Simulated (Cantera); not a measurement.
Cantera with NASA thermochemical tables; ideal gases at 1 bar, condensed phases pure. Values are per mole of reaction as written; species without (g) are pure solids or liquids, kept so even where they would boil at 1 bar.

4 Cr + 2 N2O(g) ⇌ O2(g) + 4 CrN, with ΔH° = -632.3 kJ and ΔS° = -180.1 J/K at 300 K.

How far is the shortcut ΔG° ≈ ΔH°(300 K) − T·ΔS°(300 K) from the full temperature-dependent value at 773, 973, 1173, 1373, 1573, 1773 K?


| T (K) | shortcut (kJ) | full (kJ) | difference (kJ) | difference in log10 K |
|---|---|---|---|---|
| 773 | -493.0 | -503.6 | 10.5 | -0.71 |
| 973 | -457.0 | -474.6 | 17.5 | -0.94 |
| 1173 | -421.0 | -446.0 | 25.0 | -1.11 |
| 1373 | -385.0 | -417.4 | 32.4 | -1.23 |
| 1573 | -349.0 | -388.5 | 39.5 | -1.31 |
| 1773 | -312.9 | -358.9 | 46.0 | -1.35 |
The shortcut ignores the heat-capacity change of the reaction.
